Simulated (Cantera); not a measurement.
A Cantera script and its output.

```python
import numpy as np
import cantera as ct

gas = ct.Solution("gri30.yaml")
gas.TPX = 2200, 500000, {'CH4': 1, 'H2O': 0.86, 'H2': 1.8}
reactor = ct.IdealGasConstPressureReactor(gas, energy="off", clone=False)
net = ct.ReactorNet([reactor])
net.rtol, net.atol = 1e-08, 1e-18
show = ['CH4', 'H2O', 'H2', 'HO2', 'CH3', 'CH2O', 'H2O2']
times = np.geomspace(0.0004, 200, 15)

steps = ct.SolutionArray(gas, extra=["t"])
rows = []
print(f"{'t/s':>10s}{'T/K':>9s}{'P/Pa':>11s}" + "".join(f"{s:>11s}" for s in show))
for t in times:
    while net.time < t:
        t_next = net.step()
        steps.append(gas.state, t=t_next)
    rows.append([np.interp(t, steps.t, y) for y in (steps.T, steps.P, *steps(*show).X.T)])
    print(f"{t:10.3e}{rows[-1][0]:9.1f}{rows[-1][1]:11.4g}" + "".join(f"{x:11.3e}" for x in rows[-1][2:]))
rate = np.gradient(steps.T, steps.t)
print("integrator steps:", len(steps.t))
if steps.T.max() > steps.T[0] + 200:
    print(f"time of steepest temperature rise: {steps.t[rate.argmax()]:.4e} s")
gas.TPX = 2200, 500000, {'CH4': 1, 'H2O': 0.86, 'H2': 1.8}
gas.equilibrate("TP")
print(f"equilibrium (TP): T = {gas.T:.1f} K  " + "  ".join(f"{s} {gas[s].X[0]:.3e}" for s in show))
```

Output:

```
       t/s      T/K       P/Pa        CH4        H2O         H2        HO2        CH3       CH2O       H2O2
 4.000e-04   2200.0      5e+05  1.639e-02  1.409e-01  7.241e-01  2.989e-11  9.410e-04  2.657e-06  1.080e-10
 1.021e-03   2200.0      5e+05  1.234e-02  1.028e-01  7.526e-01  1.530e-11  6.938e-04  1.447e-06  5.525e-11
 2.607e-03   2200.0      5e+05  8.466e-03  6.024e-02  7.837e-01  5.055e-12  4.646e-04  6.652e-07  1.814e-11
 6.657e-03   2200.0      5e+05  5.113e-03  2.693e-02  8.081e-01  9.888e-13  2.755e-04  3.429e-07  3.506e-12
 1.700e-02   2200.0      5e+05  3.045e-03  8.105e-03  8.219e-01  8.882e-14  1.624e-04  2.681e-07  3.115e-13
 4.339e-02   2200.0      5e+05  2.209e-03  1.006e-03  8.272e-01  1.366e-15  1.174e-04  2.600e-07  4.764e-15
 1.108e-01   2200.0      5e+05  2.089e-03  2.410e-05  8.279e-01  7.989e-19  1.109e-04  2.597e-07  2.735e-18
 2.828e-01   2200.0      5e+05  2.088e-03  1.538e-05  8.279e-01  3.291e-19  1.109e-04  2.597e-07  1.115e-18
 7.221e-01   2200.0      5e+05  2.088e-03  1.538e-05  8.279e-01  3.291e-19  1.109e-04  2.597e-07  1.115e-18
 1.844e+00   2200.0      5e+05  2.088e-03  1.538e-05  8.279e-01  3.291e-19  1.109e-04  2.597e-07  1.115e-18
 4.707e+00   2200.0      5e+05  2.088e-03  1.538e-05  8.279e-01  3.291e-19  1.109e-04  2.597e-07  1.115e-18
 1.202e+01   2200.0      5e+05  2.088e-03  1.538e-05  8.279e-01  3.291e-19  1.109e-04  2.597e-07  1.115e-18
 3.068e+01   2200.0      5e+05  2.088e-03  1.538e-05  8.279e-01  3.291e-19  1.109e-04  2.597e-07  1.115e-18
 7.834e+01   2200.0      5e+05  2.088e-03  1.538e-05  8.279e-01  3.291e-19  1.109e-04  2.597e-07  1.115e-18
 2.000e+02   2200.0      5e+05  2.088e-03  1.538e-05  8.279e-01  3.291e-19  1.109e-04  2.597e-07  1.115e-18
integrator steps: 1609
equilibrium (TP): T = 2200.0 K  CH4 2.088e-03  H2O 1.564e-05  H2 8.279e-01  HO2 3.400e-19  CH3 1.109e-04  CH2O 2.597e-07  H2O2 1.152e-18
```

Detailed kinetics in Cantera: GRI-Mech 3.0 (53 species, 325 reactions).
